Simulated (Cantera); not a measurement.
## Thermodynamics of fluorocarbon and chlorocarbon gases, feed CCl4 + CH4

Charge: 1 mol CCl4, a varied amount of CH4, held at 2300 K and 6300 Pa.

Method: chemical equilibrium by Gibbs-energy minimisation in Cantera with the NASA 1993 tables (ideal gas, pure condensed phases). Candidate condensed phases: C, C6H6, C7H8, C8H18; 91 gas species. Kinetics and transport are ignored.

From 0.16 mol CH4 to 0.91 mol CH4 the condensed part is C(graphite). The main C-bearing gas is C2Cl2 at 0.16 mol CH4 and C2H2 (acetylene) at 0.91 mol CH4.

```
n(CH4) (mol)   x Cl  x HCl      x H2     x Cl2       x H  n C(graphite)
------------  -----  -----  --------  --------  --------  -------------
0.16          0.828  0.161   2.93e-5    0.0107  0.000209           1.16
0.22          0.769  0.222   6.40e-5   0.00927  0.000308           1.22
0.29          0.700  0.291  0.000133   0.00769  0.000445           1.29
0.35          0.642  0.351  0.000230   0.00646  0.000585           1.35
0.41          0.583  0.410  0.000381   0.00533  0.000753           1.41
0.47          0.525  0.469  0.000615   0.00432  0.000957           1.47
0.54          0.457  0.537   0.00106   0.00328   0.00126           1.54
0.6           0.400  0.594   0.00171   0.00250   0.00159           1.60
0.66          0.343  0.650   0.00277   0.00184   0.00203           1.66
0.72          0.288  0.704   0.00462   0.00130   0.00262           1.72
0.79          0.227  0.760   0.00865  0.000807   0.00359           1.79
0.85          0.181  0.799    0.0150  0.000513   0.00472           1.85
0.91          0.144  0.824    0.0254  0.000324   0.00614           1.91
```
x: gas mole fraction; n: condensed amount in mol.
